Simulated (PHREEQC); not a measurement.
Part of a PHREEQC output (ion-association model, wateq4f.dat) (species under 1e-09 mol/kgw left out):

```
Initial solution 1.

-----------------------------Solution composition------------------------------

	Elements           Molality       Moles

	S(6)              1.283e-03   1.283e-03
	Zn                1.200e-03   1.200e-03

----------------------------Description of solution----------------------------

                                       pH  =   3.842      Charge balance
                                       pe  =   4.000
                        Activity of water  =   1.000
                 Ionic strength (mol/kgw)  =   4.396e-03
                       Mass of water (kg)  =   1.000e+00
                 Total alkalinity (eq/kg)  =  -1.660e-04
                       Temperature (°C)  =  25.00
                  Electrical balance (eq)  =   1.248e-15
 Percent error, 100*(Cat-|An|)/(Cat+|An|)  =   0.00
                               Iterations  =   8
                                  Total H  = 1.110126e+02
                                  Total O  = 5.551135e+01

----------------------------Distribution of species----------------------------

                                               Log       Log       Log    mole V
   Species          Molality    Activity  Molality  Activity     Gamma  cm³/mol

   H+              1.534e-04   1.437e-04    -3.814    -3.842    -0.028      0.00
   H2O             5.551e+01   1.000e+00     1.744    -0.000     0.000     18.07
S(6)          1.283e-03
   SO4-2           1.112e-03   8.393e-04    -2.954    -3.076    -0.122     (0)
   ZnSO4           1.556e-04   1.558e-04    -3.808    -3.807     0.000     (0)
   HSO4-           1.259e-05   1.173e-05    -4.900    -4.931    -0.031     (0)
   Zn(SO4)2-2      1.415e-06   1.063e-06    -5.849    -5.974    -0.124     (0)
Zn            1.200e-03
   Zn+2            1.043e-03   7.918e-04    -2.982    -3.101    -0.120     (0)
   ZnSO4           1.556e-04   1.558e-04    -3.808    -3.807     0.000     (0)
   Zn(SO4)2-2      1.415e-06   1.063e-06    -5.849    -5.974    -0.124     (0)
   ZnOH+           6.487e-09   6.040e-09    -8.188    -8.219    -0.031     (0)

------------------------------Saturation indices-------------------------------

  Phase               SI** log IAP   log K(298 K,   1 atm)

  Bianchite        -4.41     -6.18   -1.76  ZnSO4:6H2O
  Goslarite        -4.22     -6.18   -1.96  ZnSO4:7H2O
  H2(g)           -15.68    -18.83   -3.15  H2
  H2O(g)           -1.51     -0.00    1.51  H2O
  O2(g)           -51.82    -54.71   -2.89  O2
  Zincite(c)       -6.56      4.58   11.14  ZnO
  Zincosite        -9.19     -6.18    3.01  ZnSO4
  Zn(OH)2-a        -7.87      4.58   12.45  Zn(OH)2
  Zn(OH)2-b        -7.17      4.58   11.75  Zn(OH)2
  Zn(OH)2-c        -7.62      4.58   12.20  Zn(OH)2
  Zn(OH)2-e        -6.92      4.58   11.50  Zn(OH)2
  Zn(OH)2-g        -7.13      4.58   11.71  Zn(OH)2
  Zn2(OH)2SO4      -9.09     -1.59    7.50  Zn2(OH)2SO4
  Zn3O(SO4)2      -26.79     -7.77   19.02  ZnO:2ZnSO4
  Zn4(OH)6SO4     -20.83      7.57   28.40  Zn4(OH)6SO4
  ZnMetal         -36.86    -11.10   25.76  Zn
  ZnO(a)           -6.73      4.58   11.31  ZnO
  ZnSO4:H2O        -5.61     -6.18   -0.57  ZnSO4:H2O

**For a gas, SI = log10(fugacity). Fugacity = pressure * phi / 1 atm.
  For ideal gases, phi = 1.
```

What share of the Zn does its main species hold, and what mean charge does dissolved Zn carry?

Zn+2 holds 87 % of the Zn; over all its species the charge per Zn is 1.74.

No solid was allowed to form. Rows of some solids may be left out of the saturation table. The pe isn't typed and stays at its default of 4, so the indices of metals, sulfur and redox gases mean little.
